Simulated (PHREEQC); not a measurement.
PHREEQC input (Pitzer model, pitzer.dat):

```
SOLUTION 1
  temp 25
  units mol/kgw
  pH 7 charge
  Na 1.1
END
```

Output (species under 1e-10 mol/kgw left out):

```
Initial solution 1.

-----------------------------Solution composition------------------------------

	Elements           Molality       Moles

	Na                1.100e+00   1.100e+00

----------------------------Description of solution----------------------------

                                       pH  =  13.887      Charge balance
                                       pe  =   4.000
    Specific Conductance (µS/cm,  25°C)  = 168848
                        Density (g/cm³)  =   1.04343
                               Volume (L)  =   1.00054
                        Activity of water  =   0.963
                 Ionic strength (mol/kgw)  =   1.100e+00
                       Mass of water (kg)  =   1.000e+00
                 Total alkalinity (eq/kg)  =   1.100e+00
                       Temperature (°C)  =  25.00
                  Electrical balance (eq)  =  -8.437e-11
 Percent error, 100*(Cat-|An|)/(Cat+|An|)  =  -0.00
                               Iterations  =  15
                         Gamma iterations  =   4
                      Osmotic coefficient  =   0.95274
                         Density of water  =   0.99704
                                  Total H  = 1.121124e+02
                                  Total O  = 5.660622e+01

----------------------------Distribution of species----------------------------

                                                    MacInnes  MacInnes
                                MacInnes       Log       Log       Log    mole V
   Species          Molality    Activity  Molality  Activity     Gamma  cm³/mol

   OH-             1.100e+00   7.506e-01     0.041    -0.125    -0.166     -1.95
   H2O             5.551e+01   9.629e-01     1.744    -0.016     0.000     18.07
Na            1.100e+00
   Na+             1.100e+00   7.204e-01     0.041    -0.142    -0.184     -0.25

------------------------------Saturation indices-------------------------------

  Phase               SI** log IAP   log K(298 K,   1 atm)

  H2O(g)           -1.52     -0.02    1.50  H2O

**For a gas, SI = log10(fugacity). Fugacity = pressure * phi / 1 atm.
  For ideal gases, phi = 1.
```

Precipitation was switched off in this run. Species that the database lacks are ignored. In brines, pH and single-ion activities rest on the MacInnes convention. Rows of some solids may be left out of the saturation table. The pe isn't typed and stays at its default of 4, so the indices of metals, sulfur and redox gases mean little.
